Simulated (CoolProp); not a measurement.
The fluid at 293.15 K and 0.0106 MPa is throttled through a valve to 0.00178 MPa with no heat exchange. The same conditions are run with several fluids, on thermodynamics alone (safety and materials aside).

Computed with CoolProp (reference Helmholtz-energy equation of state of each fluid (methanol: de Reuck 1993; cyclopentane: Gedanitz 2015; ammonia: Gao 2020; CF3OCH3 (HFE-143m): Akasaka 2012; cis-2-butene: Lemmon 2005)).

```tsv
fluid	temperature change (K)	final density (kg/m³)
methanol	-7.5	0.0241
cyclopentane	-0.4	0.0513
ammonia	-0.3	0.0125
CF3OCH3 (HFE-143m)	-0.2	0.0731
cis-2-butene	-0.3	0.0410
```
